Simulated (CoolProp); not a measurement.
A single-stage vapour-compression cycle with diethyl ether: evaporating at 279.15 K (dew point), condensing at 345.15 K (bubble point), superheat 2 K, subcooling 8 K, compressor efficiency 0.9, no pressure losses. Each further row changes one setting.

Computed with CoolProp (reference Helmholtz-energy equation of state, Thol 2014).

```json
[
 {"case": "as stated", "cooling COP": "___", "pressure ratio": "9.99", "discharge temperature (K)": "345.2", "refrigerating effect (kJ/kg)": "247", "volumetric capacity (kJ/m³)": "261"},
 {"case": "evaporating temperature 284.15 K", "cooling COP": "___", "pressure ratio": "___", "discharge temperature (K)": "345.2", "refrigerating effect (kJ/kg)": "___", "volumetric capacity (kJ/m³)": "330"},
 {"case": "condensing temperature 340.15 K", "cooling COP": "3.34", "pressure ratio": "8.70", "discharge temperature (K)": "340.2", "refrigerating effect (kJ/kg)": "260", "volumetric capacity (kJ/m³)": "274"},
 {"case": "subcooling 13 K", "cooling COP": "___", "pressure ratio": "9.99", "discharge temperature (K)": "345.2", "refrigerating effect (kJ/kg)": "260", "volumetric capacity (kJ/m³)": "274"},
 {"case": "superheat 12 K", "cooling COP": "___", "pressure ratio": "9.99", "discharge temperature (K)": "349.0", "refrigerating effect (kJ/kg)": "___", "volumetric capacity (kJ/m³)": "268"},
 {"case": "compressor efficiency 0.8", "cooling COP": "___", "pressure ratio": "9.99", "discharge temperature (K)": "345.2", "refrigerating effect (kJ/kg)": "247", "volumetric capacity (kJ/m³)": "261"}
]
```

### Question
What belongs in the gaps?

### Answer

- as stated, cooling COP: 2.99
- evaporating temperature 284.15 K, cooling COP: 3.38
- evaporating temperature 284.15 K, pressure ratio: 8.03
- evaporating temperature 284.15 K, refrigerating effect (kJ/kg): 255
- subcooling 13 K, cooling COP: 3.14
- superheat 12 K, cooling COP: 3.05
- superheat 12 K, refrigerating effect (kJ/kg): 264
- compressor efficiency 0.8, cooling COP: 2.66

The compression ends wet for: as stated; evaporating temperature 284.15 K; condensing temperature 340.15 K; subcooling 13 K; compressor efficiency 0.8.
